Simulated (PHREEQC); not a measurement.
Part of a PHREEQC output (ion-association model, phreeqc.dat) (species under 1e-09 mol/kgw left out):

```
Initial solution 1.

-----------------------------Solution composition------------------------------

	Elements           Molality       Moles

	Ca                7.530e-04   7.530e-04
	Cl                3.393e-02   3.393e-02  Charge balance
	Cu(2)             1.020e-03   1.020e-03
	K                 9.730e-03   9.730e-03
	Mg                2.450e-02   2.450e-02
	Na                3.530e-02   3.530e-02
	S(6)              3.190e-02   3.190e-02

----------------------------Description of solution----------------------------

                                       pH  =   4.130
                                       pe  =   8.100
    Specific Conductance (µS/cm,  25°C)  = 7533
                        Density (g/cm³)  =   1.00243
                               Volume (L)  =   1.00371
                        Activity of water  =   0.998
                 Ionic strength (mol/kgw)  =   1.115e-01
                       Mass of water (kg)  =   1.000e+00
                 Total alkalinity (eq/kg)  =  -1.570e-04
                       Temperature (°C)  =  25.00
                  Electrical balance (eq)  =  -1.804e-16
 Percent error, 100*(Cat-|An|)/(Cat+|An|)  =  -0.00
                               Iterations  =   9
                                  Total H  = 1.110126e+02
                                  Total O  = 5.563382e+01

----------------------------Distribution of species----------------------------

                                               Log       Log       Log    mole V
   Species          Molality    Activity  Molality  Activity     Gamma  cm³/mol

   H+              9.030e-05   7.413e-05    -4.044    -4.130    -0.086      0.00
   H2O             5.551e+01   9.979e-01     1.744    -0.001     0.000     18.07
Ca            7.530e-04
   Ca+2            5.120e-04   1.940e-04    -3.291    -3.712    -0.422    -17.40
   CaSO4           2.409e-04   2.471e-04    -3.618    -3.607     0.011      7.50
   CaHSO4+         1.554e-07   1.204e-07    -6.809    -6.919    -0.111     (0)
Cl            3.393e-02
   Cl-             3.391e-02   2.573e-02    -1.470    -1.590    -0.120     18.36
   CuCl+           2.266e-05   1.726e-05    -4.645    -4.763    -0.118      0.97
   CuCl2           2.324e-07   2.385e-07    -6.634    -6.623     0.011     31.02
Cu(2)         1.020e-03
   Cu+2            6.417e-04   2.492e-04    -3.193    -3.603    -0.411    -25.92
   CuSO4           3.553e-04   3.646e-04    -3.449    -3.438     0.011     13.09
   CuCl+           2.266e-05   1.726e-05    -4.645    -4.763    -0.118      0.97
   CuCl2           2.324e-07   2.385e-07    -6.634    -6.623     0.011     31.02
   CuOH+           4.405e-08   3.354e-08    -7.356    -7.474    -0.118     (0)
   Cu2(OH)2+2      1.364e-09   4.924e-10    -8.865    -9.308    -0.442     (0)
K             9.730e-03
   K+              9.278e-03   7.016e-03    -2.033    -2.154    -0.121      9.25
   KSO4-           4.518e-04   3.532e-04    -3.345    -3.452    -0.107     34.39
Mg            2.450e-02
   Mg+2            1.487e-02   5.884e-03    -1.828    -2.230    -0.403    -21.10
   MgSO4           9.633e-03   9.883e-03    -2.016    -2.005     0.011      5.84
Na            3.530e-02
   Na+             3.408e-02   2.655e-02    -1.467    -1.576    -0.109     -1.07
   NaSO4-          1.219e-03   9.533e-04    -2.914    -3.021    -0.107     16.48
S(6)          3.190e-02
   SO4-2           1.993e-02   7.165e-03    -1.700    -2.145    -0.444     15.65
   MgSO4           9.633e-03   9.883e-03    -2.016    -2.005     0.011      5.84
   NaSO4-          1.219e-03   9.533e-04    -2.914    -3.021    -0.107     16.48
   KSO4-           4.518e-04   3.532e-04    -3.345    -3.452    -0.107     34.39
   CuSO4           3.553e-04   3.646e-04    -3.449    -3.438     0.011     13.09
   CaSO4           2.409e-04   2.471e-04    -3.618    -3.607     0.011      7.50
   HSO4-           6.662e-05   5.164e-05    -4.176    -4.287    -0.111     40.55
   CaHSO4+         1.554e-07   1.204e-07    -6.809    -6.919    -0.111     (0)

------------------------------Saturation indices-------------------------------

  Phase               SI** log IAP   log K(298 K,   1 atm)

  Gypsum           -1.28     -5.86   -4.58  CaSO4:2H2O
  H2(g)           -24.51    -27.61   -3.10  H2
  H2O(g)           -1.50     -0.00    1.50  H2O
  Halite           -4.74     -3.17    1.57  NaCl
  O2(g)           -34.27    -37.16   -2.89  O2
  Sylvite          -4.64     -3.74    0.90  KCl

**For a gas, SI = log10(fugacity). Fugacity = pressure * phi / 1 atm.
  For ideal gases, phi = 1.
```

### Question
What share of the S does its main species hold, and what mean charge does dissolved S carry?

### Answer
SO4-2 holds 62 % of the S; over all its species the charge per S is -1.30.

This is a speciation only: nothing precipitates in the calculation. Rows of some solids may be left out of the saturation table.
